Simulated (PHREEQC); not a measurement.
PHREEQC input (ion-association model, phreeqc.dat):

```
SOLUTION 1
  temp 20
  units mol/kgw
  pH 7 charge
  Cl 0.2228
  N(-3) 1.32
  K 0.0028
END
```

Output (species under 1e-08 mol/kgw left out):

```
Initial solution 1.

-----------------------------Solution composition------------------------------

	Elements           Molality       Moles

	Cl                2.228e-01   2.228e-01
	K                 2.800e-03   2.800e-03
	N(-3)             1.320e+00   1.320e+00

----------------------------Description of solution----------------------------

                                       pH  =  10.293      Charge balance
                                       pe  =   4.000
    Specific Conductance (µS/cm,  20°C)  = 23346
                        Density (g/cm³)  =   0.99443
                               Volume (L)  =   1.03649
                        Activity of water  =   0.974
                 Ionic strength (mol/kgw)  =   2.230e-01
                       Mass of water (kg)  =   1.000e+00
                 Total alkalinity (eq/kg)  =   1.100e+00
                       Temperature (°C)  =  20.00
                  Electrical balance (eq)  =  -2.377e-15
 Percent error, 100*(Cat-|An|)/(Cat+|An|)  =  -0.00
                               Iterations  =   7
                                  Total H  = 1.151928e+02
                                  Total O  = 5.550640e+01

----------------------------Distribution of species----------------------------

                                               Log       Log       Log    mole V
   Species          Molality    Activity  Molality  Activity     Gamma  cm³/mol

   OH-             1.871e-04   1.310e-04    -3.728    -3.883    -0.155     -3.69
   H2O             5.551e+01   9.737e-01     1.744    -0.012     0.000     18.05
Cl            2.228e-01
   Cl-             2.228e-01   1.580e-01    -0.652    -0.801    -0.149     18.30
K             2.800e-03
   K+              2.800e-03   1.975e-03    -2.553    -2.704    -0.152      9.19
N(-3)         1.320e+00
   NH3             1.100e+00   1.158e+00     0.041     0.064     0.022     24.19
   NH4+            2.202e-01   1.481e-01    -0.657    -0.829    -0.172     18.09

------------------------------Saturation indices-------------------------------

  Phase               SI** log IAP   log K(293 K,   1 atm)

  H2(g)           -28.63    -31.71   -3.09  H2
  H2O(g)           -1.65     -0.01    1.63  H2O
  NH3(g)           -1.84      0.06    1.90  NH3
  O2(g)           -27.76    -30.61   -2.85  O2
  Sylvite          -4.38     -3.51    0.87  KCl

**For a gas, SI = log10(fugacity). Fugacity = pressure * phi / 1 atm.
  For ideal gases, phi = 1.
```

Precipitation was switched off in this run. Species that the database lacks are ignored. Rows of some solids may be left out of the saturation table. The pe isn't typed and stays at its default of 4, so the indices of metals, sulfur and redox gases mean little.
